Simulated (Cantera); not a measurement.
A freely propagating, adiabatic, planar premixed flame of C2H4 : O2 : N2 = 1 : 3.49 : 13.1 (molar parts), unburnt at 400 K and 0.132 atm; mixture-averaged transport, grid criteria slope 0.08 and curve 0.16, no radiation.

Model: GRI-Mech 3.0 (53 species, 325 reactions), integrated in Cantera. GRI-Mech 3.0 was tuned for natural gas; its chemistry of ethylene as a main component is partial and can be far from experiment. Burning velocities carry a grid error of a few per cent, more on coarse grids.

Q: Predict: laminar burning velocity; thermal thickness; peak x(HCO); peak x(O).

A: 
```
Property                     Value
------------------------  --------
laminar burning velocity  144 cm/s
thermal thickness          1.79 mm
peak x(HCO)               0.000126
peak x(O)                   0.0120
```
